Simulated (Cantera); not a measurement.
Predominance diagram of V at 602 °C against the partial pressures of O2 and N2 (log10, bar). Cantera with NASA thermochemical tables; ideal gases at 1 bar, condensed phases pure. Candidates: V(s), VN(s), VO(s), V2O3(s), V2O4(s), V2O5(s). Only these pure phases compete in this equilibrium. VN, VO: taken at fixed stoichiometry. Not in the tables: V3O5 to V6O13, V2N.

```
log p(N2) \ log p(O2)
        columns: -28, -26.2, -24.5, -22.8, -21, -19.2, -17.5, -15.8, -14, -12.2, -10.5, -8.8, -7, -5.2, -3.5, -1.8, 0
      1  A B B B B B B C C C C C C D D D D
   -0.8  B B B B B B B C C C C C C D D D D
   -2.5  B B B B B B B C C C C C C D D D D
   -4.3  B B B B B B B C C C C C C D D D D
   -6.1  B B B B B B B C C C C C C D D D D
   -7.8  B B B B B B B C C C C C C D D D D
   -9.6  B B B B B B B C C C C C C D D D D
  -11.4  B B B B B B B C C C C C C D D D D
  -13.2  B B B B B B B C C C C C C D D D D
  -14.9  B B B B B B B C C C C C C D D D D
  -16.7  B B B B B B B C C C C C C D D D D
  -18.5  B B B B B B B C C C C C C D D D D
  -20.2  B B B B B B B C C C C C C D D D D
    -22  B B B B B B B C C C C C C D D D D
```

A: VN(s); B: V2O3(s); C: V2O4(s); D: V2O5(s).
